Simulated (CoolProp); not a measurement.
The fluid at 293.15 K and 1.43 MPa (liquid) is heated at constant pressure to 351.1 K. The same conditions are run with several fluids, on thermodynamics alone (safety and materials aside).

Model: reference Helmholtz-energy equation of state of each fluid (R115: Lemmon 2016; R21: Platzer 1990; diethyl ether: Thol 2014; water: Wagner 2002; n-hexane: Thol 2019), in CoolProp. The equations of Platzer and Polt are older, rougher fits.

```tsv
fluid	heat (kJ/kg)	final phase	final density (kg/m³)
R115	139	___	___
R21	62.9	liquid	___
diethyl ether	___	liquid	644
water	___	liquid	___
n-hexane	138	liquid	606
```

Q: Some entries are withheld; supply them.

A: 
- R115, final phase: gas
- R115, final density (kg/m³): 92.0
- R21, final density (kg/m³): 1230
- diethyl ether, heat (kJ/kg): 140
- water, heat (kJ/kg): 242
- water, final density (kg/m³): 974
